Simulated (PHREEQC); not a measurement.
**Acid mine or pickling water (model solution)**

A made-up water analysis in mg/kgw, 30 °C, pH 1.92, pe 12.6: Na 433; K 0.664; Ca 294; Mg 255; Cl 705; S(6) as SO4 3190; Fe(3) 170; O(0) (dissolved oxygen) 1.86; Cu(2) 14.5; Ba 2.75; Sr 31.1.

Valence states are taken as typed.

Equilibrium calculation in PHREEQC: ion-association model, wateq4f.dat.

### Question
Give the saturation index SI = log(IAP/K) of Barite (BaSO4), Epsomite (MgSO4:7H2O), Celestite (SrSO4), Goethite (FeOOH), before anything precipitates. Which could form?

### Answer
Barite +2.22; Epsomite -2.72; Celestite +0.38; Goethite +2.38. Supersaturated: Barite, Celestite, Goethite. (pH 1.92.)
